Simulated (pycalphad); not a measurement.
An equivalent pycalphad script:

```python
from pycalphad import Database, equilibrium, calculate, variables as v
import numpy as np
db = Database('COST507.tdb')
comps = ['MG', 'SI', 'CU', 'VA']
phases = ['BCC_A2', 'CU19SI6_ETA', 'CU33SI7_DELTA', 'CU4SI_EPSILON', 'CU56SI11_GAMMA', 'CUMG2', 'CUMGSI_SIGMA', 'CUMGSI_TAU', 'DIAMOND_A4', 'FCC_A1', 'HCP_A3', 'LAVES_C15', 'LIQUID', 'MG2SI']
eq = equilibrium(db, comps, phases, {v.X('SI'): 0.0429, v.X('CU'): 0.0847, v.T: np.arange(1650, 349, -25), v.P: 101325, v.N: 1}, output=['HM', 'SM'])
```

Source of the numbers: pycalphad with the COST 507 light-alloy database (1999); pressure 1 atm. No gas phase is included, though pure Mg would boil below 1377 °C. These are 1990s assessments: newer ones move some temperatures and phases. Phase fractions are per mole of atoms. Kinetics are ignored, which matters at the lower temperatures.

Results at three of the temperatures:

```
T = 800.00 K, P = 101325 Pa, N = 1 mol of atoms
G = -38371 J/mol, H = 15054 J/mol, S = 66.78 J/(mol K)  (SER reference)
chemical potentials (J/mol): Mg -33763, Si -78659, Cu -65430
phase             fraction      x(Mg)      x(Si)      x(Cu)
LIQUID              0.6815     0.8594     0.0164     0.1242
HCP_A3              0.2234     0.9996   3.64e-06    0.00038
MG2SI               0.0951     0.6667     0.3333       none
```

```
T = 650.00 K, P = 101325 Pa, N = 1 mol of atoms
G = -29736 J/mol, H = 4065 J/mol, S = 52.00 J/(mol K)  (SER reference)
chemical potentials (J/mol): Mg -25275, Si -74774, Cu -52882
phase             fraction      x(Mg)      x(Si)      x(Cu)
HCP_A3              0.6174     0.9999   8.08e-08   0.000122
CUMG2               0.2539     0.6667       none     0.3333
MG2SI               0.1287     0.6667     0.3333       none
```

```
T = 450.00 K, P = 101325 Pa, N = 1 mol of atoms
G = -20284 J/mol, H = -1371 J/mol, S = 42.03 J/(mol K)  (SER reference)
chemical potentials (J/mol): Mg -15553, Si -70589, Cu -43532
phase             fraction      x(Mg)      x(Si)      x(Cu)
HCP_A3              0.6172     1.0000   1.07e-11   1.74e-06
CUMG2               0.2541     0.6667       none     0.3333
MG2SI               0.1287     0.6667     0.3333       none
```

Changes of the phase set, refined by bisection:

```
T (°C)             phases above             phases below
------  -----------------------  -----------------------
679.5                    LIQUID           LIQUID + MG2SI
560.6            LIQUID + MG2SI  HCP_A3 + LIQUID + MG2SI
478.4   HCP_A3 + LIQUID + MG2SI   CUMG2 + HCP_A3 + MG2SI
```

Database names, with the compositions (at.%) that they take in these runs: MG2SI: Mg 67 Si 33; CUMG2: Mg 67 Cu 33. HCP_A3 is hcp. An entry "none" or "no" means that the model of the phase leaves that element out.
